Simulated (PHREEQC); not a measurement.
Part of a PHREEQC output (ion-association model with the Davies equation for every ion, phreeqc.dat) (species under 1e-09 mol/kgw left out):

```
Initial solution 1.

-----------------------------Solution composition------------------------------

	Elements           Molality       Moles

	Cl                5.940e+00   5.940e+00
	Mn(2)             2.900e+00   2.900e+00
	Na                6.000e-01   6.000e-01
	S(6)              2.300e-01   2.300e-01

----------------------------Description of solution----------------------------

                                       pH  =   5.886      Charge balance
                                       pe  =   4.000
    Specific Conductance (µS/cm,  20°C)  = 72175
                        Density (g/cm³)  =   1.25300
                               Volume (L)  =   1.12194
                        Activity of water  =   0.913
                 Ionic strength (mol/kgw)  =   2.326e+00
                       Mass of water (kg)  =   1.000e+00
                 Total alkalinity (eq/kg)  =   1.546e-17
                       Temperature (°C)  =  20.00
                  Electrical balance (eq)  =   1.601e-13
 Percent error, 100*(Cat-|An|)/(Cat+|An|)  =   0.00
                               Iterations  =  14
                                  Total H  = 1.110124e+02
                                  Total O  = 5.642622e+01

----------------------------Distribution of species----------------------------

                                               Log       Log       Log    mole V
   Species          Molality    Activity  Molality  Activity     Gamma  cm³/mol

   H+              1.166e-06   1.300e-06    -5.933    -5.886     0.047      0.00
   OH-             4.309e-09   4.806e-09    -8.366    -8.318     0.047     -0.45
   H2O             5.551e+01   9.129e-01     1.744    -0.040     0.000     18.05
Cl            5.940e+00
   Cl-             1.617e+00   1.804e+00     0.209     0.256     0.047     19.20
   MnCl+           1.350e+00   1.506e+00     0.130     0.178     0.047     -4.08
   MnCl2           6.940e-01   1.186e+00    -0.159     0.074     0.233     92.48
   MnCl3-          5.282e-01   5.891e-01    -0.277    -0.230     0.047     50.33
Mn(2)         2.900e+00
   MnCl+           1.350e+00   1.506e+00     0.130     0.178     0.047     -4.08
   MnCl2           6.940e-01   1.186e+00    -0.159     0.074     0.233     92.48
   MnCl3-          5.282e-01   5.891e-01    -0.277    -0.230     0.047     50.33
   MnSO4           1.954e-01   3.339e-01    -0.709    -0.476     0.233     24.92
   Mn+2            1.324e-01   2.049e-01    -0.878    -0.689     0.190    -15.17
   MnOH+           2.190e-06   2.443e-06    -5.660    -5.612     0.047     (0)
Na            6.000e-01
   Na+             5.720e-01   6.379e-01    -0.243    -0.195     0.047      0.07
   NaSO4-          2.803e-02   3.126e-02    -1.552    -1.505     0.047     28.19
S(6)          2.300e-01
   MnSO4           1.954e-01   3.339e-01    -0.709    -0.476     0.233     24.92
   NaSO4-          2.803e-02   3.126e-02    -1.552    -1.505     0.047     28.19
   SO4-2           6.526e-03   1.010e-02    -2.185    -1.996     0.190     19.18
   HSO4-           1.029e-06   1.147e-06    -5.988    -5.940     0.047     41.09

------------------------------Saturation indices-------------------------------

  Phase               SI** log IAP   log K(293 K,   1 atm)

  H2(g)           -19.81    -22.90   -3.09  H2
  H2O(g)           -1.67     -0.04    1.63  H2O
  Halite           -1.50      0.06    1.57  NaCl
  Hausmannite      -9.42     52.86   62.29  Mn3O4
  Manganite        -4.45     20.89   25.34  MnOOH
  O2(g)           -45.45    -48.30   -2.85  O2
  Pyrochroite      -4.20     11.00   15.20  Mn(OH)2
  Pyrolusite      -11.46     30.74   42.19  MnO2:H2O

**For a gas, SI = log10(fugacity). Fugacity = pressure * phi / 1 atm.
  For ideal gases, phi = 1.
```

Question: What share of the S does its main species hold, and what mean charge does dissolved S carry?

Answer: MnSO4 holds 85 % of the S; over all its species the charge per S is -0.18.

Precipitation was switched off in this run. Caution: at this ionic strength the ion-association model is outside its range; a Pitzer model would be the better tool where its parameters exist. Rows of some solids may be left out of the saturation table. The pe isn't typed and stays at its default of 4, so the indices of metals, sulfur and redox gases mean little. The printed conductance leaves out ions that have no diffusion coefficient in the database.
